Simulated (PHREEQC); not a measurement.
Dissolve 0.0022 mol/kgw HF, 3.1e-05 mol/kgw (CH3)4NF, 0.05 mol/kgw (NH4)2SiF6 and 0.00615 mol/kgw HCl at 43 °C. Closed to the air; pH follows from the charge balance.

The numbers come from PHREEQC with the ion-association model, wateq4f.dat.

Q: Give the saturation index SI = log(IAP/K) of Chalcedony (SiO2), Quartz (SiO2), SiO2(a) (SiO2), before anything precipitates. Which could form?

A: Chalcedony +0.32; Quartz +0.70; SiO2(a) -0.46. Supersaturated: Chalcedony, Quartz. (pH 2.36.)

(CH3)4N+ isn't in the database: it is added as a free cation with an ion size of 4 Å. At this temperature some constants are extrapolated from 25 °C, and those without enthalpy data are left unchanged. SiF6-2 is the database's only silicon fluoride.
